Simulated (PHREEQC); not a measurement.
PHREEQC input (ion-association model, wateq4f.dat):

```
SOLUTION 1
  temp 25
  units mol/kgw
  pH 7 charge
  N(5) 0.056
  Cl 0.44
  Mg 0.22
END
```

Output:

```
Initial solution 1.

-----------------------------Solution composition------------------------------

	Elements           Molality       Moles

	Cl                4.400e-01   4.400e-01
	Mg                2.200e-01   2.200e-01
	N(5)              5.600e-02   5.600e-02

----------------------------Description of solution----------------------------

                                       pH  =   1.375      Charge balance
                                       pe  =   4.000
                        Activity of water  =   0.987
                 Ionic strength (mol/kgw)  =   7.160e-01
                       Mass of water (kg)  =   1.000e+00
                 Total alkalinity (eq/kg)  =  -5.600e-02
                       Temperature (°C)  =  25.00
                  Electrical balance (eq)  =   1.654e-15
 Percent error, 100*(Cat-|An|)/(Cat+|An|)  =   0.00
                               Iterations  =   8
                                  Total H  = 1.110684e+02
                                  Total O  = 5.567422e+01

----------------------------Distribution of species----------------------------

                                               Log       Log       Log    mole V
   Species          Molality    Activity  Molality  Activity     Gamma  cm³/mol

   H+              5.600e-02   4.216e-02    -1.252    -1.375    -0.123      0.00
   OH-             3.877e-13   2.343e-13   -12.411   -12.630    -0.219     (0)
   H2O             5.551e+01   9.869e-01     1.744    -0.006     0.000     18.07
Cl            4.400e-01
   Cl-             4.400e-01   2.725e-01    -0.357    -0.565    -0.208     (0)
H(0)          2.135e-14
   H2              1.067e-14   1.259e-14   -13.972   -13.900     0.072     (0)
Mg            2.200e-01
   Mg+2            2.200e-01   6.353e-02    -0.658    -1.197    -0.539     (0)
   MgOH+           7.692e-12   5.399e-12   -11.114   -11.268    -0.154     (0)
N(5)          5.600e-02
   NO3-            5.600e-02   3.257e-02    -1.252    -1.487    -0.235     (0)
O(0)          0.000e+00
   O2              0.000e+00   0.000e+00   -64.663   -64.591     0.072     (0)

------------------------------Saturation indices-------------------------------

  Phase               SI** log IAP   log K(298 K,   1 atm)

  Brucite         -15.30      1.54   16.84  Mg(OH)2
  H2(g)           -10.75    -13.90   -3.15  H2
  H2O(g)           -1.52     -0.01    1.51  H2O
  O2(g)           -61.70    -64.59   -2.89  O2

**For a gas, SI = log10(fugacity). Fugacity = pressure * phi / 1 atm.
  For ideal gases, phi = 1.
```

Precipitation was switched off in this run. The ionic strength is past about 0.7 mol/kgw, beyond the range of this activity model, so the values are rough. Complexes and solids missing from the database can't appear. Rows of some solids may be left out of the saturation table. The pe isn't typed and stays at its default of 4, so the indices of metals, sulfur and redox gases mean little.
